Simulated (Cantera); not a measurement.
A Cantera script and what it prints.

```python
import numpy as np
import cantera as ct

gas_names = """
    C CCL CCL2 CCL3 CCL4 CH CHCL CHCL3 CH2 CH2CL2 CH3 CH3CL CH4 C2 C2CL2 C2CL4 C2CL6 C2H C2HCL
    C2H2,acetylene C2H2,vinylidene C2H3,vinyl C2H4 C2H5 C2H6 C3 C3H3,propargyl C3H4,allene C3H4,propyne
    C3H4,cyclo- C3H5,allyl C3H6,propylene C3H6,cyclo- C3H7,n-propyl C3H7,i-propyl C3H8 C4 C4H2
    C4H4,1,3-cyclo- C4H6,butadiene C4H6,2-butyne C4H6,cyclo- C4H8,1-butene C4H8,cis2-buten
    C4H8,tr2-butene C4H8,isobutene C4H8,cyclo- C4H9,n-butyl C4H9,i-butyl C4H9,s-butyl C4H9,t-butyl
    C4H10,isobutane C4H10,n-butane C5 C5H6,1,3cyclo- C5H8,cyclo- C5H10,1-pentene C5H10,cyclo-
    C5H11,pentyl C5H11,t-pentyl C5H12,n-pentane C5H12,i-pentane CH3C(CH3)2CH3 C6H2 C6H5,phenyl C6H6
    C6H10,cyclo- C6H12,1-hexene C6H12,cyclo- C6H13,n-hexyl C7H7,benzyl C7H8 C7H14,1-heptene
    C7H15,n-heptyl C7H16,n-heptane C8H8,styrene C8H10,ethylbenz C8H16,1-octene C8H17,n-octyl
    C8H18,isooctane C8H18,n-octane C9H19,n-nonyl C10H8,naphthale C10H21,n-decyl C12H9,o-bipheny
    C12H10,bipheny CL CL2 H HCL H2 Si SiC SiC2 SiC4H12 SiCL SiCL2 SiCL3 SiCL4 SiH SiHCL3 SiH2 SiH2CL2
    SiH3 SiH3CL SiH4 Si2 Si2C Si3
""".split()
cond_names = """
    C(gr) C6H6(L) C7H8(L) C8H18(L),n-octa Si(cr) Si(L) SiC(b)
""".split()


def load(file, names, dense=False):
    # The tables refer to 1 bar. Condensed volumes are neglected.
    table = {s.name: s for s in ct.Species.list_from_file(file)}
    out = []
    for n in names:
        d = dict(table[n].input_data)
        d["thermo"] = dict(d["thermo"], **{"reference-pressure": 1e5})
        if dense:
            d["equation-of-state"] = {"model": "constant-volume", "density": "1e6 g/cm^3"}
        out.append(ct.Species.from_dict(d))
    return out


gas = ct.Solution(thermo="ideal-gas", species=load("nasa_gas.yaml", gas_names))
cond = {s.name: ct.Solution(thermo="fixed-stoichiometry", species=[s], name=s.name)
        for s in load("nasa_condensed.yaml", cond_names, dense=True)}
atoms = {
    'SiCl4': {'Si': 1, 'CL': 4},
    'C2H2': {'C': 2, 'H': 2},
    'H2': {'H': 2},
}
top_T = {'C(gr)': 4500, 'SiC(b)': 3050}  # K; cautious upper limits of use, not melting points


def equilibrate(T, P, feed):
    n = {}
    for name, mol in feed.items():
        for a, k in atoms[name].items():
            n[a] = n.get(a, 0.0) + k * mol
    gas.TPX = T, P, n
    mass = sum(n.values()) * gas.mean_molecular_weight
    gas.equilibrate("TP")
    valid = [c for c in cond.values() if c.min_temp <= T <= top_T.get(c.name, c.max_temp)]
    mix = ct.Mixture([(gas, mass / gas.mean_molecular_weight)] + [(c, 0.0) for c in valid])
    mix.T, mix.P = T, P
    mix.equilibrate("TP", solver="vcs", rtol=1e-11, max_steps=5000)
    return mix


results = []
feed = {'SiCl4': 1, 'C2H2': 0.027, 'H2': 55}  # mol
P = 100000  # Pa
for T in [1200, 1350, 1500, 1650, 1800, 1950, 2100, 2250, 2400, 2550]:
    mix = equilibrate(T, P, feed)
    results.append((T, P, feed, dict(zip(mix.species_names, mix.species_moles))))

top = {s: max(r[3][s] / sum(r[3][g] for g in gas_names) for r in results) for s in gas_names}
cols = sorted((s for s in top if top[s] > 0.001), key=lambda s: -top[s])[:5]
seen = [c for c in cond_names if any(r[3].get(c, 0) > 1e-12 for r in results)]
print("log10 of partial pressures in bar; condensed amounts in mol")
print(f"{'T/K':>10s}" + "".join(f"{s[:9]:>10s}" for s in cols + seen))
for T, P, feed, n in results:
    ng = sum(n[g] for g in gas_names)
    print(f"{T:10.4g}" + "".join(f"{np.log10(max(n[s] / ng * P / 1e5, 1e-99)):10.3f}" for s in cols)
          + "".join(f"{n.get(c, 0):10.4g}" for c in seen))
```

It prints:

```
log10 of partial pressures in bar; condensed amounts in mol
       T/K        H2       HCL         H     SiCL2        Si    Si(cr)     Si(L)    SiC(b)
      1200    -0.017    -1.630    -6.713    -2.869   -11.858    0.1137         0   0.05261
      1350    -0.023    -1.403    -5.634    -2.335    -9.700    0.2996         0   0.05288
      1500    -0.026    -1.322    -4.767    -2.111    -7.978    0.3726         0   0.05305
      1650    -0.027    -1.307    -4.055    -2.036    -6.572    0.3739         0   0.05317
      1800    -0.027    -1.287    -3.460    -2.057    -5.498         0    0.4245   0.05305
      1950    -0.028    -1.269    -2.955    -2.104    -4.623         0    0.4799   0.05272
      2100    -0.030    -1.256    -2.521    -2.152    -3.875         0     0.511   0.05138
      2250    -0.032    -1.249    -2.145    -2.201    -3.227         0    0.4983   0.04431
      2400    -0.038    -1.247    -1.817    -2.251    -2.662         0     0.385   0.01044
      2550    -0.047    -1.252    -1.530    -2.316    -2.174         0         0         0
```

These are equilibrium values from Cantera (NASA tables, ideal gas, pure condensed phases), not measurements of a reactor. Mutual solubility and eutectic melting of coexisting phases are not modelled. The tables' values for SiCl, SiCl3 are old estimates; treat these amounts as uncertain. Gases not in the tables: Si2H6 and higher silanes.
